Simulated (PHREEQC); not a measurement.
Part of a PHREEQC output (ion-association model, phreeqc.dat) (species under 1e-09 mol/kgw left out):

```
Initial solution 1.

-----------------------------Solution composition------------------------------

	Elements           Molality       Moles

	Cl                1.400e-03   1.400e-03
	F                 2.810e-02   2.810e-02
	Tma               9.900e-05   9.900e-05

----------------------------Description of solution----------------------------

                                       pH  =   2.298      Charge balance
                                       pe  =   4.000
    Specific Conductance (µS/cm,  19°C)  = 1810
                        Density (g/cm³)  =   0.99871
                               Volume (L)  =   1.00191
                        Activity of water  =   0.999
                 Ionic strength (mol/kgw)  =   5.505e-03
                       Mass of water (kg)  =   1.000e+00
                 Total alkalinity (eq/kg)  =  -2.940e-02
                       Temperature (°C)  =  19.00
                  Electrical balance (eq)  =   4.283e-11
 Percent error, 100*(Cat-|An|)/(Cat+|An|)  =   0.00
                               Iterations  =   7
                                  Total H  = 1.110418e+02
                                  Total O  = 5.550622e+01

----------------------------Distribution of species----------------------------

                                               Log       Log       Log    mole V
   Species          Molality    Activity  Molality  Activity     Gamma  cm³/mol

   H+              5.406e-03   5.037e-03    -2.267    -2.298    -0.031      0.00
   H2O             5.551e+01   9.994e-01     1.744    -0.000     0.000     18.04
Cl            1.400e-03
   Cl-             1.400e-03   1.294e-03    -2.854    -2.888    -0.034     17.90
F             2.810e-02
   HF              2.367e-02   2.370e-02    -1.626    -1.625     0.001     12.20
   F-              3.779e-03   3.490e-03    -2.423    -2.457    -0.035     -1.37
   HF2-            3.261e-04   3.016e-04    -3.487    -3.521    -0.034     21.79
Tma           9.900e-05
   Tma+            9.900e-05   9.151e-05    -4.004    -4.039    -0.034     (0)

------------------------------Saturation indices-------------------------------

  Phase               SI** log IAP   log K(292 K,   1 atm)

  H2(g)           -12.63    -15.72   -3.09  H2
  H2O(g)           -1.66     -0.00    1.66  H2O
  O2(g)           -60.07    -62.92   -2.85  O2

**For a gas, SI = log10(fugacity). Fugacity = pressure * phi / 1 atm.
  For ideal gases, phi = 1.
```

Task: What share of the F does its main species hold, and what mean charge does dissolved F carry?

Result: HF holds 84 % of the F; over all its species the charge per F is -0.15.

No solid was allowed to form. Complexes and solids missing from the database can't appear. (CH3)4N+ isn't in the database: it is added as a free cation with an ion size of 4 Å. Rows of some solids may be left out of the saturation table. The pe isn't typed and stays at its default of 4, so the indices of metals, sulfur and redox gases mean little. The printed conductance leaves out ions that have no diffusion coefficient in the database.
